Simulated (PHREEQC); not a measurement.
Predominance of Mn at 25 °C: total Mn 4e-05 mol/kgw, F 0.00079, in an inert sodium salt; pH is set by adding NaOH or an inert acid, and the ionic strength runs from 0.0036 to 0.14 mol/kgw over the map. No CO2 enters from the air. The second axis is pe, inside the stability field of water, with full redox equilibrium. The run lets Pyrochroite, Pyrolusite, Manganite, Hausmannite, Bixbyite precipitate or redissolve, and no other solid.  Each point names the form that holds most of the Mn.

Model: ion-association model, wateq4f.dat, run in PHREEQC.

Q: At pe = -9, how does the predominant form change with pH (grid from 10 to 13, step 1)?

A: Mn+2 at pH 10; Pyrochroite (solid) at pH 11 to 13.

Q: At pe = 14, how does the predominant form change with pH (grid from 1 to 6, step 1)?

A: Mn+2 at pH 1 to 4; Pyrolusite (solid) at pH 5 to 6.

Phases and species missing from the database can't appear, and slow reactions may keep a real system off this map.
